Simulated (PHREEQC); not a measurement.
NaOH is added in steps, without added water, to 1 kg of water holding 0.015 mol/kgw HF, 0.00081 mol/kgw H2SiF6, 0.00034 mol/kgw HBF4 and 0.00059 mol/kgw HCl, at 25 °C. O2 is buffered at 0.21 atm. No CO2 enters from the air. Precipitation was switched off in this run.

Base run: PHREEQC, ion-association model, phreeqc.dat. Each further column changes one thing. The table gives pH.

```
NaOH added (mol)   base  HF from 0.015 to 0.0015 mol/kgw  H2SiF6 left out  temperature from 25 to 50 °C  solids may form
----------------  -----  -------------------------------  ---------------  ----------------------------  ---------------
0                  2.36                                …                …                          2.41             2.36
0.004              2.66                             3.46             2.80                             …             2.66
0.008              3.01                             4.73             3.17                          3.17             3.01
0.012              3.41                                …             3.62                          3.59             3.41
0.016              4.03                            11.75             4.50                             …             4.03
0.02               4.94                            11.95                …                          4.78             4.94
0.024             10.96                                …            11.75                         10.26            10.96
```

Problem. Some entries are withheld; supply them.

Solution. 
- 0, HF from 0.015 to 0.0015 mol/kgw: 2.58
- 0, H2SiF6 left out: 2.47
- 0.004, temperature from 25 to 50 °C: 2.77
- 0.012, HF from 0.015 to 0.0015 mol/kgw: 11.35
- 0.016, temperature from 25 to 50 °C: 4.15
- 0.02, H2SiF6 left out: 11.37
- 0.024, HF from 0.015 to 0.0015 mol/kgw: 12.09

SiF6-2 is the database's only silicon fluoride. Real BF4- forms and hydrolyses slowly; the run takes it at equilibrium. Constants without temperature data keep their 25 °C values here. Solids allowed in the column 'solids may form': SiO2(a), Halite.
